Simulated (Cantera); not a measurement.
Standard-state values (1 bar) from the NASA 1993 polynomials, evaluated with Cantera. Values are per mole of reaction as written; species without (g) are pure solids or liquids, kept so even where they would boil at 1 bar.

3 Ba(OH)2 = O3(g) + 3 Ba + 3 H2O(g)

```csv
T (K),ΔH° (kJ),ΔS° (J/K),ΔG° (kJ),log10 K,condensed phases
300,2255.1,670.7,2053.9,-357.61,"Ba(OH)2(s), Ba(s)"
1648,2073.2,427.4,1369.0,-43.39,"Ba(OH)2(l), Ba(l)"
1798,(withheld),(withheld),(withheld),(withheld),"Ba(OH)2(l), Ba(l)"
1948,2046.7,412.5,1243.1,-33.33,"Ba(OH)2(l), Ba(l)"
2098,2034.9,406.7,1181.7,-29.42,"Ba(OH)2(l), Ba(l)"
2248,2024.2,401.8,1121.0,-26.05,"Ba(OH)2(l), Ba(l)"
2398,2014.4,397.5,1061.1,-23.11,"Ba(OH)2(l), Ba(l)"
2548,(withheld),(withheld),(withheld),(withheld),"Ba(OH)2(l), Ba(l)"
```

### Question
Some entries are withheld; supply them.

### Answer

- 1798, ΔH° (kJ): 2059.4
- 1798, ΔS° (J/K): 419.3
- 1798, ΔG° (kJ): 1305.5
- 1798, log10 K: -37.92
- 2548, ΔH° (kJ): 2005.4
- 2548, ΔS° (J/K): 393.9
- 2548, ΔG° (kJ): 1001.7
- 2548, log10 K: -20.54
